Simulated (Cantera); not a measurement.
Input (Python, Cantera) and output of one run.

```python
import numpy as np
import cantera as ct

gas_names = [...]  # 93 gases of nasa_gas.yaml made of C, H, N, Ti
cond_names = """
    C(gr) C6H6(L) C7H8(L) C8H18(L),n-octa Ti(a) Ti(b) Ti(L) TiC(s) TiC(L) TiN(s) TiN(L)
""".split()


# ... load() reads the species with a 1 bar reference pressure and builds the phases ...
atoms = {
    'Ti': {'Ti': 1},
    'H2': {'H': 2},
    'N2': {'N': 2},
    'C3H8': {'C': 3, 'H': 8},
}
top_T = {'C(gr)': 4500}  # K; cautious upper limits of use, not melting points


# ... equilibrate(T, P, feed) seeds the gas with the atoms and calls Mixture.equilibrate('TP', solver="vcs", rtol=1e-11, max_steps=5000) ...
results = []
feed = {'Ti': 1, 'H2': 83, 'N2': 280, 'C3H8': 0.6}  # mol
T = 1950  # K
P = 100000  # Pa
mix = equilibrate(T, P, feed)
results.append((T, P, feed, dict(zip(mix.species_names, mix.species_moles))))
x = sorted(zip(gas.X, gas.species_names), reverse=True)
print(f"T = {T:g} K  P = {P:g} Pa  gas = {mix.phase_moles(0):.4g} mol")
print("   x: " + "  ".join(f"{s} {v:.3e}" for v, s in x if v > 1e-05))
print("   condensed (mol): " + ("  ".join(f"{mix.phase(i).name} {mix.phase_moles(i):.4g}"
      for i in range(1, mix.n_phases) if mix.phase_moles(i) > 1e-12) or "none"))
```

It prints:

```
T = 1950 K  P = 100000 Pa  gas = 365.2 mol
   x: N2 7.642e-01  H2 2.317e-01  HCN 3.313e-03  H 5.518e-04  HNC 1.715e-04  C2H2,acetylene 5.406e-05  CH4 1.707e-05
   condensed (mol): TiC(s) 0.4809  TiN(s) 0.5191
```

Cantera equilibrium calculation (NASA polynomials, part measured and part estimated; ideal gas, pure solids and liquids). Mutual solubility and eutectic melting of coexisting phases are not modelled. TiN, TiC: taken at fixed stoichiometry. Condensed phases not in the tables: solid solutions among these carbides, nitrides and lower oxides.
